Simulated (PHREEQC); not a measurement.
Part of a PHREEQC output (ion-association model, phreeqc.dat) (species under 1e-09 mol/kgw left out):

```
Initial solution 1.

-----------------------------Solution composition------------------------------

	Elements           Molality       Moles

	Al                1.400e-03   1.400e-03
	N(-3)             4.100e-02   4.100e-02
	Na                1.400e-03   1.400e-03

----------------------------Description of solution----------------------------

                                       pH  =  11.085      Charge balance
                                       pe  =   4.000
    Specific Conductance (µS/cm,  20°C)  = 264
                        Density (g/cm³)  =   0.99810
                               Volume (L)  =   1.00278
                        Activity of water  =   0.999
                 Ionic strength (mol/kgw)  =   2.276e-03
                       Mass of water (kg)  =   1.000e+00
                 Total alkalinity (eq/kg)  =   4.660e-02
                       Temperature (°C)  =  20.00
                  Electrical balance (eq)  =   1.277e-14
 Percent error, 100*(Cat-|An|)/(Cat+|An|)  =   0.00
                               Iterations  =  11
                                  Total H  = 1.111428e+02
                                  Total O  = 5.551269e+01

----------------------------Distribution of species----------------------------

                                               Log       Log       Log    mole V
   Species          Molality    Activity  Molality  Activity     Gamma  cm³/mol

   OH-             8.761e-04   8.312e-04    -3.057    -3.080    -0.023     -4.31
   H2O             5.551e+01   9.992e-01     1.744    -0.000     0.000     18.05
Al            1.400e-03
   Al(OH)4-        1.400e-03   1.329e-03    -2.854    -2.876    -0.023     (0)
   Al(OH)3         6.169e-09   6.173e-09    -8.210    -8.210     0.000     (0)
N(-3)         4.100e-02
   NH3             4.012e-02   4.014e-02    -1.397    -1.396     0.000     24.19
   NH4+            8.761e-04   8.305e-04    -3.057    -3.081    -0.023     17.81
Na            1.400e-03
   Na+             1.400e-03   1.329e-03    -2.854    -2.876    -0.022     -1.74

------------------------------Saturation indices-------------------------------

  Phase               SI** log IAP   log K(293 K,   1 atm)

  Al(OH)3(a)       -1.90      9.23   11.13  Al(OH)3
  Gibbsite          0.84      9.23    8.40  Al(OH)3
  H2(g)           -30.21    -33.30   -3.09  H2
  H2O(g)           -1.63     -0.00    1.63  H2O
  NH3(g)           -3.30     -1.40    1.90  NH3
  O2(g)           -24.57    -27.43   -2.85  O2

**For a gas, SI = log10(fugacity). Fugacity = pressure * phi / 1 atm.
  For ideal gases, phi = 1.
```

Problem. What share of the N does its main species hold, and what mean charge does dissolved N carry?

Solution. NH3 holds 98 % of the N; over all its species the charge per N is 0.02.

This is a speciation only: nothing precipitates in the calculation. Examples of supersaturated solids here: Gibbsite (slow to form). Others may be too. Rows of some solids may be left out of the saturation table. The pe isn't typed and stays at its default of 4, so the indices of metals, sulfur and redox gases mean little. The printed conductance leaves out ions that have no diffusion coefficient in the database.
